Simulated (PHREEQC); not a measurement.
A solution holds 3.7 mol/kgw CaCl2, 0.3 mol/kgw H3BO3 and 0.37 mol/kgw KBr, at 20 °C. Closed to the air; pH follows from the charge balance.

Model: Pitzer model, pitzer.dat, run in PHREEQC.

Task: Give the saturation index SI = log(IAP/K) of Boric_acid,s (B(OH)3), KB5O8:4H2O (KB5O8:4H2O), Sylvite (KCl), before anything precipitates. Which could form?

Result: Boric_acid,s +0.05; KB5O8:4H2O -2.12; Sylvite -0.56. Supersaturated: Boric_acid,s. (pH 2.36.)

In brines, pH and single-ion activities rest on the MacInnes convention.
